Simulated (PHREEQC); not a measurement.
PHREEQC input (ion-association model, phreeqc.dat):

```
SOLUTION 1
  temp 20
  units mol/kgw
  pH 7 charge
  F 0.197
  N(-3) 0.0085
  Si 0.03
  P 0.000154
  S(6) 0.015
END
```

Output (species under 1e-10 mol/kgw left out):

```
Initial solution 1.

-----------------------------Solution composition------------------------------

	Elements           Molality       Moles

	F                 1.970e-01   1.970e-01
	N(-3)             8.500e-03   8.500e-03
	P                 1.540e-04   1.540e-04
	S(6)              1.500e-02   1.500e-02
	Si                3.000e-02   3.000e-02

----------------------------Description of solution----------------------------

                                       pH  =   1.232      Charge balance
                                       pe  =   4.000
    Specific Conductance (µS/cm,  20°C)  = 19617
                        Density (g/cm³)  =   1.00233
                               Volume (L)  =   1.00395
                        Activity of water  =   0.998
                 Ionic strength (mol/kgw)  =   1.141e-01
                       Mass of water (kg)  =   1.000e+00
                 Total alkalinity (eq/kg)  =  -2.187e-01
                       Temperature (°C)  =  20.00
                  Electrical balance (eq)  =  -7.182e-11
 Percent error, 100*(Cat-|An|)/(Cat+|An|)  =  -0.00
                               Iterations  =  26
                                  Total H  = 1.111454e+02
                                  Total O  = 5.556685e+01

----------------------------Distribution of species----------------------------

                                               Log       Log       Log    mole V
   Species          Molality    Activity  Molality  Activity     Gamma  cm³/mol

   H+              7.137e-02   5.861e-02    -1.146    -1.232    -0.086      0.00
   H2O             5.551e+01   9.976e-01     1.744    -0.001     0.000     18.05
F             1.970e-01
   SiF6-2          3.000e-02   1.089e-02    -1.523    -1.963    -0.440     43.33
   HF              1.671e-02   1.715e-02    -1.777    -1.766     0.011     12.26
   F-              2.832e-04   2.133e-04    -3.548    -3.671    -0.123     -1.11
   HF2-            1.736e-05   1.346e-05    -4.761    -4.871    -0.110     22.08
N(-3)         8.500e-03
   NH4+            8.339e-03   6.128e-03    -2.079    -2.213    -0.134     18.01
   NH4SO4-         1.609e-04   1.248e-04    -3.793    -3.904    -0.110     36.63
P             1.540e-04
   H3PO4           1.326e-04   1.361e-04    -3.878    -3.866     0.011     47.12
   H2PO4-          2.144e-05   1.676e-05    -4.669    -4.776    -0.107     33.71
S(6)          1.500e-02
   HSO4-           1.044e-02   8.096e-03    -1.981    -2.092    -0.110     40.18
   SO4-2           4.400e-03   1.581e-03    -2.357    -2.801    -0.444     14.90
   NH4SO4-         1.609e-04   1.248e-04    -3.793    -3.904    -0.110     36.63
Si            3.000e-02
   SiF6-2          3.000e-02   1.089e-02    -1.523    -1.963    -0.440     43.33
   H4SiO4          3.913e-06   4.018e-06    -5.407    -5.396     0.011     52.53

------------------------------Saturation indices-------------------------------

  Phase               SI** log IAP   log K(293 K,   1 atm)

  Chalcedony       -1.78     -5.39   -3.61  SiO2
  H2(g)           -10.50    -13.59   -3.09  H2
  H2O(g)           -1.63     -0.00    1.63  H2O
  NH3(g)          -12.28    -10.38    1.90  NH3
  O2(g)           -63.98    -66.84   -2.85  O2
  Quartz           -1.34     -5.39   -4.06  SiO2
  SiO2(a)          -2.64     -5.39   -2.75  SiO2

**For a gas, SI = log10(fugacity). Fugacity = pressure * phi / 1 atm.
  For ideal gases, phi = 1.
```

No solid was allowed to form. SiF6-2 is the database's only silicon fluoride. Rows of some solids may be left out of the saturation table. The pe isn't typed and stays at its default of 4, so the indices of metals, sulfur and redox gases mean little. The printed conductance leaves out ions that have no diffusion coefficient in the database.
